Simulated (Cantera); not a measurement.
An isothermal, constant-pressure homogeneous reactor starts with C2H6 : O2 : N2 = 0.0041 : 0.0033 : 1 (molar parts), equivalence ratio 4.3, at 1550 K and 100000 Pa.

Model: GRI-Mech 3.0 (53 species, 325 reactions), integrated in Cantera.

One state of this run: x C2H6 = 8.48e-8; x O2 = 3.01e-7; x HO2 = 1.82e-11; x NO = 4.10e-7; x CH2 = 1.57e-9; x HCO = 1.25e-11; x CO2 = 0.000310. x: mole fraction; the columns are a selection and need not sum to one.

**Question.** Which value of t (s) does it belong to?
A) 9.70
B) 0.261
C) 0.537
D) 0.00165

**Answer.** B, 0.261
